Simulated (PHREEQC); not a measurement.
Predominance of As at 10 °C: total As 8e-06 mol/kgw, in an inert sodium salt; pH is set by adding NaOH or an inert acid, and the ionic strength runs from 0.0010 to 0.12 mol/kgw over the map. No CO2 enters from the air. The second axis is pe, inside the stability field of water, with full redox equilibrium. Solids allowed: Arsenolite, As_native. Others were left out.  Each point names the form that holds most of the As.

All values are PHREEQC results (ion-association model, wateq4f.dat), not measurements.

Task: At pe = 14, how does the predominant form change with pH (grid from 1 to 7, step 1)?

Result: H3AsO4 (aq) at pH 1 to 2; H2AsO4- at pH 3 to 7.

Task: At pe = -2.5, how does the predominant form change with pH (grid from 3 to 13, step 1)?

Result: As_native (solid) at pH 3 to 5; H3AsO3 (aq) at pH 6 to 8; HAsO4-2 at pH 9 to 11; AsO4-3 at pH 12 to 13.

Phases and species missing from the database can't appear, and slow reactions may keep a real system off this map. At this temperature some constants are extrapolated from 25 °C, and those without enthalpy data are left unchanged.
